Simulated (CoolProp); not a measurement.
The fluid at 293.15 K and 0.0555 MPa is compressed adiabatically to 0.423 MPa with isentropic efficiency 0.6. The same conditions are run with several fluids, on thermodynamics alone (safety and materials aside).

Model: reference Helmholtz-energy equation of state of each fluid (n-perfluoropentane: Gao 2022; R410A: Lemmon 2003; CF3OCH3 (HFE-143m): Akasaka 2012; CF4 (R14): Platzer 1990), in CoolProp. The equations of Platzer and Polt are older, rougher fits. Blends and air are pseudo-pure fits.

Problem. Rank n-perfluoropentane, R410A, CF3OCH3 (HFE-143m), CF4 (R14) by work (kJ/kg), highest first.

Solution. R410A (129), CF4 (R14) (107), CF3OCH3 (HFE-143m) (87.9), n-perfluoropentane (25.1)

```tsv
fluid	final temperature (K)	final phase	final density (kg/m³)
n-perfluoropentane	348.6	two-phase, vapour fraction 0.776	63.8
R410A	437.4	gas	8.56
CF3OCH3 (HFE-143m)	385.7	gas	13.8
CF4 (R14)	431.5	gas	10.4
```
